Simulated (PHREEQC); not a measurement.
Consider water at 20 °C with 0.04 mol/kgw HF, 0.000189 mol/kgw H2SiF6, 0.19 mol/kgw HBF4 and 0.0077 mol/kgw H2SO4. Closed to the air; pH follows from the charge balance.

Computed with PHREEQC (ion-association model, phreeqc.dat).

### Question
Give the saturation index SI = log(IAP/K) of Chalcedony (SiO2), Quartz (SiO2), before anything precipitates. Which could form?

### Answer
Chalcedony -5.63; Quartz -5.18. All of them are undersaturated. (pH 0.80.)

SiF6-2 is the database's only silicon fluoride. Real BF4- forms and hydrolyses slowly; the run takes it at equilibrium.

A positive SI says that a solid can form, not how fast.
